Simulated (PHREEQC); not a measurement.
PHREEQC input (ion-association model, wateq4f.dat):

```
SOLUTION 1
  temp 75
  units mmol/kgw
  pH 7 charge
  F 49.17
  N(-3) 0.17
END
```

Output (species under 1e-12 mol/kgw left out):

```
Initial solution 1.

-----------------------------Solution composition------------------------------

	Elements           Molality       Moles

	F                 4.917e-02   4.917e-02
	N(-3)             1.700e-04   1.700e-04

----------------------------Description of solution----------------------------

                                       pH  =   2.453      Charge balance
                                       pe  =   4.000
                        Activity of water  =   0.999
                 Ionic strength (mol/kgw)  =   3.941e-03
                       Mass of water (kg)  =   1.000e+00
                 Total alkalinity (eq/kg)  =  -4.900e-02
                       Temperature (°C)  =  75.00
                  Electrical balance (eq)  =  -6.134e-16
 Percent error, 100*(Cat-|An|)/(Cat+|An|)  =  -0.00
                               Iterations  =   9
                                  Total H  = 1.110621e+02
                                  Total O  = 5.550622e+01

----------------------------Distribution of species----------------------------

                                               Log       Log       Log    mole V
   Species          Molality    Activity  Molality  Activity     Gamma  cm³/mol

   H+              3.771e-03   3.521e-03    -2.424    -2.453    -0.030      0.00
   OH-             5.974e-11   5.537e-11   -10.224   -10.257    -0.033     (0)
   H2O             5.551e+01   9.991e-01     1.744    -0.000     0.000     18.48
F             4.917e-02
   HF              4.323e-02   4.327e-02    -1.364    -1.364     0.000     (0)
   F-              3.318e-03   3.075e-03    -2.479    -2.512    -0.033     (0)
   H2F2            6.867e-04   6.874e-04    -3.163    -3.163     0.000     (0)
   HF2-            6.230e-04   5.774e-04    -3.206    -3.239    -0.033     (0)
N(-3)         1.700e-04
   NH4+            1.700e-04   1.577e-04    -3.770    -3.802    -0.033     (0)
   NH3             5.147e-10   5.147e-10    -9.288    -9.288     0.000     (0)

------------------------------Saturation indices-------------------------------

  Phase               SI** log IAP   log K(348 K,   1 atm)

  H2(g)           -12.91    -16.24   -3.34  H2
  H2O(g)           -0.40     -0.00    0.40  H2O
  NH3(g)          -10.20     -9.29    0.91  NH3
  O2(g)           -42.98    -46.08   -3.10  O2

**For a gas, SI = log10(fugacity). Fugacity = pressure * phi / 1 atm.
  For ideal gases, phi = 1.
```

No solid was allowed to form. Species that the database lacks are ignored. Constants without temperature data keep their 25 °C values here. Rows of some solids may be left out of the saturation table. The pe isn't typed and stays at its default of 4, so the indices of metals, sulfur and redox gases mean little. Solids whose constants lack an enthalpy keep their 25 °C log K in the table.
